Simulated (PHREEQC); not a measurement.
Consider water at 25 °C with 0.82 mol/kgw K2CO3 and 0.0076 mol/kgw K2SO4. Closed to the air; pH follows from the charge balance.

All values are PHREEQC results (Pitzer model, pitzer.dat), not measurements.

**Question.** Give the saturation index SI = log(IAP/K) of Arcanite (K2SO4), Kalicinite (KHCO3), before anything precipitates. Which could form?

**Answer.** Arcanite -1.62; Kalicinite -2.95. All of them are undersaturated. (pH 11.82.)

In brines, pH and single-ion activities rest on the MacInnes convention.
